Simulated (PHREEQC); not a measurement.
0.058 g of hydrous ferric oxide (600 m²/g; 0.2 weak and 0.005 strong sites per Fe, Dzombak-Morel constants, diffuse double layer) in 1 kg of water with 0.005 mol/kgw of an inert sodium salt and 3.7e-05 mol/kgw CuSO4, at 25 °C; the pH is set by adding NaOH or the inert anion's acid. O2 is buffered at 0.21 atm. No CO2 enters from the air. Precipitation was switched off in this run.

Model: ion-association model, wateq4f.dat, run in PHREEQC.

| pH | S sorbed (%) | Cu sorbed (%) | surface charge σ (C/m²) | surface potential ψ (mV) |
|---|---|---|---|---|
| 4 | 97.9 | 0.8 | 0.089 | 156 |
| 4.67 | 90.5 | 7.4 | … | 134 |
| 5.33 | 71.6 | 31.1 | 0.039 | … |
| 6.67 | 29.1 | 95.3 | 0.024 | 92 |
| 7.33 | … | 96.9 | 0.016 | 73 |
| 8 | 0.7 | 96.2 | 0.007 | 41 |
| 8.67 | 0.0 | 95.8 | 0.001 | 4 |
| 9.33 | 0.0 | 95.3 | … | -33 |
| 10.67 | 0.0 | 93.0 | -0.033 | -104 |
| 11.33 | 0.0 | 88.3 | … | -134 |
| 12 | 0.0 | 69.0 | -0.151 | -154 |

**Question.** Some entries are withheld; supply them.

**Answer.** 
- 4.67, surface charge σ (C/m²): 0.057
- 5.33, surface potential ψ (mV): 115
- 7.33, S sorbed (%): 8.0
- 9.33, surface charge σ (C/m²): -0.006
- 11.33, surface charge σ (C/m²): -0.068

Along this series the solution becomes supersaturated in solids that the run did not let form, among them Tenorite. The database's constant for dissolved Cu(OH)2 is higher than later reviews accept.
